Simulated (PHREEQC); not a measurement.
Part of a PHREEQC output (ion-association model, phreeqc.dat) (species under 1e-09 mol/kgw left out):

```
Initial solution 1.

-----------------------------Solution composition------------------------------

	Elements           Molality       Moles

	B                 4.674e-05   4.674e-05
	Ca                3.470e-03   3.470e-03
	Cl                2.879e-03   2.879e-03
	Fe(3)             2.150e-05   2.150e-05
	K                 2.126e-03   2.126e-03
	Mg                5.638e-04   5.638e-04
	Na                8.226e-04   8.226e-04
	S(6)              2.187e-03   2.187e-03
	Zn                3.796e-06   3.796e-06

----------------------------Description of solution----------------------------

                                       pH  =   4.140
                                       pe  =   8.500
    Specific Conductance (µS/cm,  25°C)  = 1000
                        Density (g/cm³)  =   0.99758
                               Volume (L)  =   1.00300
                        Activity of water  =   1.000
                 Ionic strength (mol/kgw)  =   1.355e-02
                       Mass of water (kg)  =   1.000e+00
                 Total alkalinity (eq/kg)  =  -9.497e-05
                       Temperature (°C)  =  25.00
                  Electrical balance (eq)  =   3.888e-03
 Percent error, 100*(Cat-|An|)/(Cat+|An|)  =  23.53
                               Iterations  =   5
                                  Total H  = 1.110127e+02
                                  Total O  = 5.551514e+01

----------------------------Distribution of species----------------------------

                                               Log       Log       Log    mole V
   Species          Molality    Activity  Molality  Activity     Gamma  cm³/mol

   H+              8.020e-05   7.244e-05    -4.096    -4.140    -0.044      0.00
   H2O             5.551e+01   9.998e-01     1.744    -0.000     0.000     18.07
B             4.674e-05
   H3BO3           4.674e-05   4.689e-05    -4.330    -4.329     0.001     39.23
Ca            3.470e-03
   Ca+2            3.095e-03   1.966e-03    -2.509    -2.706    -0.197    -17.88
   CaSO4           3.748e-04   3.760e-04    -3.426    -3.425     0.001      7.50
   CaHSO4+         2.014e-07   1.790e-07    -6.696    -6.747    -0.051     (0)
Cl            2.879e-03
   Cl-             2.879e-03   2.554e-03    -2.541    -2.593    -0.052     18.15
   ZnCl+           1.592e-08   1.414e-08    -7.798    -7.849    -0.051    -13.88
   FeCl+2          4.274e-09   2.701e-09    -8.369    -8.569    -0.199     (0)
Fe(3)         2.150e-05
   Fe(OH)2+        1.597e-05   1.426e-05    -4.797    -4.846    -0.049     (0)
   FeOH+2          4.937e-06   3.120e-06    -5.307    -5.506    -0.199     (0)
   FeSO4+          4.631e-07   4.129e-07    -6.334    -6.384    -0.050     (0)
   Fe+3            8.745e-08   3.501e-08    -7.058    -7.456    -0.398     (0)
   Fe(OH)3         2.527e-08   2.535e-08    -7.597    -7.596     0.001     (0)
   Fe(SO4)2-       1.093e-08   9.715e-09    -7.961    -8.013    -0.051     (0)
   FeCl+2          4.274e-09   2.701e-09    -8.369    -8.569    -0.199     (0)
   Fe2(OH)2+4      1.722e-09   2.620e-10    -8.764    -9.582    -0.818     (0)
K             2.126e-03
   K+              2.111e-03   1.872e-03    -2.676    -2.728    -0.052      9.08
   KSO4-           1.584e-05   1.414e-05    -4.800    -4.849    -0.049     34.18
Mg            5.638e-04
   Mg+2            4.857e-04   3.110e-04    -3.314    -3.507    -0.194    -21.57
   MgSO4           7.818e-05   7.842e-05    -4.107    -4.106     0.001      5.84
Na            8.226e-04
   Na+             8.182e-04   7.288e-04    -3.087    -3.137    -0.050     -1.36
   NaSO4-          4.400e-06   3.928e-06    -5.357    -5.406    -0.049     14.47
S(6)          2.187e-03
   SO4-2           1.704e-03   1.076e-03    -2.768    -2.968    -0.200     14.83
   CaSO4           3.748e-04   3.760e-04    -3.426    -3.425     0.001      7.50
   MgSO4           7.818e-05   7.842e-05    -4.107    -4.106     0.001      5.84
   KSO4-           1.584e-05   1.414e-05    -4.800    -4.849    -0.049     34.18
   HSO4-           8.522e-06   7.575e-06    -5.069    -5.121    -0.051     40.36
   NaSO4-          4.400e-06   3.928e-06    -5.357    -5.406    -0.049     14.47
   ZnSO4           5.170e-07   5.187e-07    -6.286    -6.285     0.001     21.71
   FeSO4+          4.631e-07   4.129e-07    -6.334    -6.384    -0.050     (0)
   CaHSO4+         2.014e-07   1.790e-07    -6.696    -6.747    -0.051     (0)
   Fe(SO4)2-       1.093e-08   9.715e-09    -7.961    -8.013    -0.051     (0)
   Zn(SO4)2-2      7.260e-09   4.534e-09    -8.139    -8.343    -0.204    -12.72
Zn            3.796e-06
   Zn+2            3.256e-06   2.057e-06    -5.487    -5.687    -0.199    -25.10
   ZnSO4           5.170e-07   5.187e-07    -6.286    -6.285     0.001     21.71
   ZnCl+           1.592e-08   1.414e-08    -7.798    -7.849    -0.051    -13.88
   Zn(SO4)2-2      7.260e-09   4.534e-09    -8.139    -8.343    -0.204    -12.72

------------------------------Saturation indices-------------------------------

  Phase               SI** log IAP   log K(298 K,   1 atm)

  Fe(OH)3(a)        0.07      4.96    4.89  Fe(OH)3
  Goethite          5.96      4.96   -1.00  FeOOH
  Gypsum           -1.09     -5.68   -4.58  CaSO4:2H2O
  H2(g)           -25.33    -28.43   -3.10  H2
  H2O(g)           -1.50     -0.00    1.50  H2O
  Halite           -7.30     -5.73    1.57  NaCl
  Hematite         13.94      9.93   -4.01  Fe2O3
  Jarosite-K        3.02     -6.19   -9.21  KFe3(SO4)2(OH)6
  O2(g)           -32.63    -35.52   -2.89  O2
  Sylvite          -6.22     -5.32    0.90  KCl
  Zn(OH)2(e)       -8.91      2.59   11.50  Zn(OH)2

**For a gas, SI = log10(fugacity). Fugacity = pressure * phi / 1 atm.
  For ideal gases, phi = 1.
```

Problem. What share of the S does its main species hold, and what mean charge does dissolved S carry?

Solution. SO4-2 holds 78 % of the S; over all its species the charge per S is -1.57.

No solid was allowed to form. Examples of supersaturated solids here: Jarosite-K, Fe(OH)3(a). Others may be too. Rows of some solids may be left out of the saturation table.
